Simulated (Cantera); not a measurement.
# Si + CO₂ + H₂ (thermal oxidation and active oxidation of silicon)

A closed system holds: 1 mol Si, 0.011 mol CO₂, a varied amount of H₂, held at 0.000840 bar.

Cantera equilibrium calculation (NASA polynomials, part measured and part estimated; ideal gas, pure solids and liquids). Candidate condensed phases: C, C₆H₆, C₇H₈, C₈H₁₈, H₂O, Si, SiC, SiO₂; 123 gas species. Mutual solubility and eutectic melting of coexisting phases are not modelled. The tables hold silica as quartz up to 1696 K and as liquid above; real silica turns to tridymite and cristobalite and melts near 1996 K. Kinetics and transport are ignored.

**Question.** Map the stable condensed phases over T = 852, 927, 1002, 1077, 1152, 1227, 1302, 1377, 1452, 1527, 1602, 1677 °C and n(H₂) in mol = 7.8, 44, 80, 120, 150, 190, 230.

**Answer.** 
```
T in °C \ n(H₂) in mol
         7.8  44  80 120 150 190 230
   1677    A   B   B   B   B   B   B
   1602    A   A   C   B   B   B   B
   1527    A   A   A   A   A   A   C
   1452    A   A   A   A   A   A   A
   1377    A   A   A   A   A   A   A
   1302    A   A   A   A   A   A   A
   1227    A   A   A   A   A   A   A
   1152    A   A   A   A   A   A   A
   1077    A   A   A   A   A   A   A
   1002    A   A   A   A   A   A   A
    927    D   A   A   A   A   A   A
    852    D   D   D   D   D   D   D
```
A: Si + SiC; B: gas only; C: Si; D: Si + SiC + SiO₂.
